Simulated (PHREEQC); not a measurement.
Make-up at 25 °C: 0.33 mol CdCl2, 0.053 mol NiCl2 and 0.0082 mol NaHCO3 per kg of water. Closed to the air; pH follows from the charge balance.

Model: ion-association model, wateq4f.dat, run in PHREEQC.

Each row changes one thing in this solution. This is a speciation only: nothing precipitates in the calculation.

| case | pH | ionic strength (mol/kgw) | Cl- (mol/kgw) | CdCl+ (mol/kgw) | CdCl2 (mol/kgw) | Ni+2 (mol/kgw) | SI of CdOHCl (CdOHCl) |
|---|---|---|---|---|---|---|---|
| as made | 5.89 | 0.387 | 0.304 | 0.183 | 0.103 | 0.0377 | -0.49 |
| diluted 100-fold with water | 6.62 | 0.00948 | 0.00664 | 0.000973 | 2.19e-5 | 0.000504 | -1.94 |
| NaHCO3 replaced by NaAlO2 at the same molality | 7.07 | 0.397 | 0.304 | 0.183 | 0.102 | 0.0410 | ? |
| diluted 5-fold with water | 6.14 | 0.114 | 0.0902 | 0.0423 | 0.00905 | 0.00908 | -0.85 |
| 0.059 mol/kgw HBr added | ? | 0.438 | 0.329 | 0.165 | ? | 0.0394 | -5.02 |
| temperature from 25 to 40 °C | 5.81 | 0.385 | 0.297 | 0.180 | 0.102 | 0.0383 | -0.34 |
| NaHCO3 replaced by NaCl at the same molality | 5.19 | 0.393 | 0.309 | 0.182 | 0.103 | 0.0408 | ? |
| NiCl2 from 0.053 to 0.0795 mol/kgw | 5.80 | 0.436 | 0.334 | 0.178 | 0.107 | 0.0565 | -0.59 |
| 0.03 mol/kgw HI added | 1.77 | 0.413 | 0.317 | 0.173 | 0.100 | 0.0406 | -4.63 |

Problem. What belongs in the gaps?

Solution. 
- NaHCO3 replaced by NaAlO2 at the same molality, SI of CdOHCl (CdOHCl): +0.70
- 0.059 mol/kgw HBr added, pH: 1.41
- 0.059 mol/kgw HBr added, CdCl2 (mol/kgw): 0.0976
- NaHCO3 replaced by NaCl at the same molality, SI of CdOHCl (CdOHCl): -1.19

Some of these states are supersaturated (in Otavite, Al(OH)3(a), Ni(OH)2, for instance). Away from 25 °C the constants follow the database's enthalpies or fits; those with neither stay at their 25 °C values.
